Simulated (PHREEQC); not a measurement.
Predominance of As at 10 °C: total As 6e-07 mol/kgw, in an inert sodium salt; pH is set by adding NaOH or an inert acid, and the ionic strength runs from 0.0010 to 0.12 mol/kgw over the map. No CO2 enters from the air. The second axis is pe, inside the stability field of water, with full redox equilibrium. Solids allowed: Arsenolite, As_native. Others were left out.  Each point names the form that holds most of the As.

Model: ion-association model, wateq4f.dat, run in PHREEQC.

Q: Which form predominates at each of these points? (1) pH 13, pe -7 (Eh -0.39 V); (2) pH 3, pe 4 (Eh 0.22 V); (3) pH 9, pe 10 (Eh 0.56 V); (4) pH 8, pe -4 (Eh -0.22 V); (5) pH 13, pe 4 (Eh 0.22 V); (6) pH 1, pe 0 (Eh 0.00 V); (7) pH 1, pe 12 (Eh 0.67 V).

A: (1) AsO4-3; (2) H3AsO3 (aq); (3) HAsO4-2; (4) H3AsO3 (aq); (5) AsO4-3; (6) As_native (solid); (7) H3AsO4 (aq).

Phases and species missing from the database can't appear, and slow reactions may keep a real system off this map. At this temperature some constants are extrapolated from 25 °C, and those without enthalpy data are left unchanged.
